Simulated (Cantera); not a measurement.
Input (Python, Cantera):

```python
import numpy as np
import cantera as ct

gas = ct.Solution("gri30.yaml")
gas.TPX = 698, 101325, {'C2H6': 1, 'O2': 2.33, 'N2': 8.77}
flame = ct.FreeFlame(gas, width=0.04)
flame.set_refine_criteria(ratio=3, slope=0.08, curve=0.16)
flame.transport_model = "mixture-averaged"
flame.solve(loglevel=0, auto=True)
z, T = flame.grid, flame.T
thick = (T[-1] - T[0]) / np.gradient(T, z).max()
show = ['C2H6', 'O2', 'HCO', 'NO2', 'HO2', 'O']
print(f"laminar burning velocity  {flame.velocity[0] * 100:.3f} cm/s")
print(f"burnt temperature         {T[-1]:.1f} K")
print(f"thermal thickness         {thick * 1e3:.4f} mm")
print(f"grid points               {len(z)}")
z0 = z[flame.heat_release_rate.argmax()]
print(f"{'z/mm':>9s}{'T/K':>9s}{'u/(m/s)':>9s}" + "".join(f"{s:>11s}" for s in show))
rows = []
for k in (-3, -2, -1.5, -1, -0.5, -0.25, 0, 0.25, 0.5, 1, 2, 4, 8):
    zz = z0 + k * thick
    rows.append([k * thick, np.interp(zz, z, T), np.interp(zz, z, flame.velocity),
                 *(np.interp(zz, z, flame.X[gas.species_index(s)]) for s in show)])
    print(f"{rows[-1][0] * 1e3:9.3f}{rows[-1][1]:9.1f}{rows[-1][2]:9.3f}" + "".join(f"{x:11.3e}" for x in rows[-1][3:]))
```

It prints:

```
laminar burning velocity  120.594 cm/s
burnt temperature         2237.0 K
thermal thickness         0.3600 mm
grid points               143
     z/mm      T/K  u/(m/s)       C2H6         O2        HCO        NO2        HO2          O
   -1.080    698.4    1.212  8.230e-02  1.917e-01  9.928e-17  8.292e-10  5.009e-07  1.946e-15
   -0.720    701.1    1.224  8.177e-02  1.902e-01  8.375e-15  8.635e-09  4.369e-06  1.685e-13
   -0.540    712.9    1.254  8.091e-02  1.877e-01  6.878e-13  4.867e-08  2.171e-05  2.021e-11
   -0.360    784.2    1.402  7.722e-02  1.784e-01  5.846e-10  3.080e-07  1.402e-04  6.475e-09
   -0.180   1162.9    2.168  5.068e-02  1.345e-01  1.757e-06  5.959e-07  4.350e-04  2.799e-06
   -0.090   1528.9    2.948  1.919e-02  8.916e-02  3.008e-05  1.428e-07  2.780e-04  4.596e-05
    0.000   1864.7    3.689  1.322e-03  4.310e-02  5.954e-05  1.191e-08  8.096e-05  2.451e-04
    0.090   2052.5    4.090  1.492e-05  1.646e-02  2.975e-05  1.983e-09  1.194e-05  3.620e-04
    0.180   2128.3    4.242  3.940e-07  5.868e-03  1.080e-05  1.063e-09  2.328e-06  3.220e-04
    0.360   2170.0    4.316  4.649e-09  8.949e-04  1.588e-06  1.043e-09  2.972e-07  2.348e-04
    0.720   2185.1    4.337  1.065e-11  1.854e-04  2.279e-07  1.305e-09  9.652e-08  1.820e-04
    1.440   2196.3    4.355  1.587e-15  1.255e-04  1.435e-07  1.505e-09  6.947e-08  1.360e-04
    2.880   2209.4    4.377  1.352e-18  8.092e-05  1.154e-07  1.544e-09  4.496e-08  8.778e-05
```

Cantera simulation using GRI-Mech 3.0 (53 species, 325 reactions); the numbers are that mechanism's predictions, not measurements. Burning velocities carry a grid error of a few per cent, more on coarse grids.
